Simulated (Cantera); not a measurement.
Feed: 1 mol C₂H₆, 0.023 mol O₂, 1.5 mol N₂, at 2523.15 K and 0.230 bar.

Method: chemical equilibrium by Gibbs-energy minimisation in Cantera with the NASA 1993 tables (ideal gas, pure condensed phases). Candidate condensed phases: C, C₆H₆, C₇H₈, C₈H₁₈, H₂O; 136 gas species. Kinetics and transport are ignored.

Base state: H₂ 0.598, N₂ 0.305, H 0.0448, HCN 0.0320, CO 0.00989, C₂H₂ (acetylene) 0.00712, HNC 0.00385, CN 0.000143 (mole fractions); condensed: C(graphite).

**Question.** What changes in the equilibrium state with this change: pressure from 0.230 bar to 0.000140 bar?

**Answer.** 
| species | before | after |
|---|---|---|
| H | 0.0448 | 0.679 |
| N₂ | 0.305 | 0.207 |
| H₂ | 0.598 | 0.0834 |
| HCN | 0.0320 | 0.00985 |
| CH₄ | 1.19e-5 | <1e-9 |
| C₂ | 2.86e-7 | 0.000469 |
| C₃ | 3.09e-6 | 0.00507 |
| C(graphite), mol | 1.72 | 1.70 |
